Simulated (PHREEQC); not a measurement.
# Hard or scaling water: speciation

Dissolve 0.0011 mol/kgw BaCl2, 0.00099 mol/kgw Na2SO4 and 0.082 mol/kgw KCl at 89 °C. Closed to the air; pH follows from the charge balance.

All values are PHREEQC results (Pitzer model, pitzer.dat), not measurements.

No solid was allowed to form.

Task: What specific conductance does the model give?

Result: specific conductance 29500 µS/cm.

The solution is supersaturated, for example in Barite, so a real one may precipitate; this is no full list. Constants without temperature data keep their 25 °C values here.
